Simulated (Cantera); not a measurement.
An adiabatic, constant-volume homogeneous reactor starts with C2H4 : O2 : N2 = 1 : 9.38 : 35.2 (molar parts), equivalence ratio 0.32, at 1375 K and 750 Torr. Integrator tolerance rtol = 1e-08.

Detailed kinetics in Cantera: GRI-Mech 3.0 (53 species, 325 reactions). GRI-Mech 3.0 was tuned for natural gas; its chemistry of ethylene as a main component is partial and can be far from experiment.

### Question
What does this change do: pressure from 750 Torr to 10500 Torr?

### Answer
```json
[
 {"quantity": "time of steepest temperature rise", "before": "87.4 µs", "after": "33.7 µs"},
 {"quantity": "temperature at 0.600 s", "before": "2290 K", "after": "2312 K"},
 {"quantity": "equilibrium temperature", "before": "2290 K", "after": "2312 K"},
 {"quantity": "x(C2H4) at 0.600 s", "before": "<1e-12 (gas-phase equilibrium <1e-12)", "after": "<1e-12 (gas-phase equilibrium <1e-12)"},
 {"quantity": "x(O2) at 0.600 s", "before": "0.133 (gas-phase equilibrium 0.133)", "after": "0.133 (gas-phase equilibrium 0.133)"},
 {"quantity": "x(HO2) at 0.600 s", "before": "4.11e-6 (gas-phase equilibrium 4.11e-6)", "after": "8.63e-6 (gas-phase equilibrium 8.63e-6)"},
 {"quantity": "x(C2H2) at 0.600 s", "before": "<1e-12 (gas-phase equilibrium <1e-12)", "after": "<1e-12 (gas-phase equilibrium <1e-12)"},
 {"quantity": "x(C2H6) at 0.600 s", "before": "<1e-12 (gas-phase equilibrium <1e-12)", "after": "<1e-12 (gas-phase equilibrium <1e-12)"},
 {"quantity": "x(CO) at 0.600 s", "before": "0.00100 (gas-phase equilibrium 0.00100)", "after": "0.000311 (gas-phase equilibrium 0.000311)"}
]
```
The pressure lies above the range GRI-Mech 3.0 was tuned for (to about 10 atm).

### Question
What does this change do: initial temperature 1375 to 1800 K?

### Answer
```
quantity                                                            before                                    after
---------------------------------  ---------------------------------------  ---------------------------------------
time of steepest temperature rise                                  87.4 µs                                  17.9 µs
temperature at 0.600 s                                              2290 K                                   2563 K
equilibrium temperature                                             2290 K                                   2563 K
x(C2H4) at 0.600 s                   <1e-12 (gas-phase equilibrium <1e-12)    <1e-12 (gas-phase equilibrium <1e-12)
x(O2) at 0.600 s                       0.133 (gas-phase equilibrium 0.133)      0.127 (gas-phase equilibrium 0.127)
x(HO2) at 0.600 s                  4.11e-6 (gas-phase equilibrium 4.11e-6)  7.74e-6 (gas-phase equilibrium 7.74e-6)
x(C2H2) at 0.600 s                   <1e-12 (gas-phase equilibrium <1e-12)    <1e-12 (gas-phase equilibrium <1e-12)
x(C2H6) at 0.600 s                   <1e-12 (gas-phase equilibrium <1e-12)    <1e-12 (gas-phase equilibrium <1e-12)
x(CO) at 0.600 s                   0.00100 (gas-phase equilibrium 0.00100)  0.00466 (gas-phase equilibrium 0.00466)
```
